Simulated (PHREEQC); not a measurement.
Model water analysis in mmol/kgw, 60 °C, pH 2.58, pe 9.7:

```tsv
constituent	mmol/kgw
Na	1.28
K	0.00777
Ca	2.01
Mg	0.962
Cl	1.3
S(6)	5.58
Sr	0.216
Pb	0.157
```

Na is adjusted to close the charge balance.
Valence states are taken as typed.

All values are PHREEQC results (ion-association model, phreeqc.dat), not measurements.

```tsv
quantity	before	after
ionic strength (mol/kgw)	0.0149	0.0132
SO4-2 (mol/kgw)	0.00329	0.00239
Ca+2 (mol/kgw)	0.00158	0.00162
HSO4- (mol/kgw)	0.00135	0.00227
Mg+2 (mol/kgw)	0.000591	0.000536
CaSO4 (mol/kgw)	0.000420	0.000365
SI of Celestite (SrSO4)	+0.15	+0.22
SI of Anglesite (PbSO4)	+0.65	+0.42
```

Q: What was changed between the two runs?
(A) S(6) from 5.58 to 11.2 mmol/kgw
(B) Sr from 0.216 to 0.432 mmol/kgw
(C) temperature from 60 to 90 °C at the same typed pH

A: C, temperature from 60 to 90 °C at the same typed pH

No solid was allowed to form. Some of these states are supersaturated (in Anglesite, Celestite, for instance). At this temperature some constants are extrapolated from 25 °C, and those without enthalpy data are left unchanged.
